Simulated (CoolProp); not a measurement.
The fluid at 293.15 K and 6.15 MPa flows at 0.075 m/s in a round tube of 50 mm bore and 45 µm roughness, fully developed (64/Re and Nu = 3.66 if laminar; Colebrook and Gnielinski if turbulent). The same conditions are run with several fluids, on thermodynamics alone (safety and materials aside).

Model: reference Helmholtz-energy equation of state of each fluid (CHF3 (R23): Penoncello 2003; R123: Younglove 1994; R124: de Vries 1995; propylene: Lemmon 2013), in CoolProp.

Q: Rank CHF3 (R23), R123, R124, propylene by Reynolds number, highest first.

A: CHF3 (R23) (47100), propylene (18300), R124 (17900), R123 (11700)

```json
[
 {"fluid": "CHF3 (R23)", "Darcy friction factor": "0.0239", "pressure drop (Pa/m)": "1.25", "heat-transfer coefficient (W/(m² K))": "287", "mass flow (kg/h)": "491"},
 {"fluid": "R123", "Darcy friction factor": "0.0311", "pressure drop (Pa/m)": "2.61", "heat-transfer coefficient (W/(m² K))": "142", "mass flow (kg/h)": "791"},
 {"fluid": "R124", "Darcy friction factor": "0.0284", "pressure drop (Pa/m)": "2.23", "heat-transfer coefficient (W/(m² K))": "172", "mass flow (kg/h)": "742"},
 {"fluid": "propylene", "Darcy friction factor": "0.0282", "pressure drop (Pa/m)": "0.840", "heat-transfer coefficient (W/(m² K))": "213", "mass flow (kg/h)": "280"}
]
```

Transport values come from each fluid's own correlations; those of R124, propylene are estimates that may be off by 10 % or more.
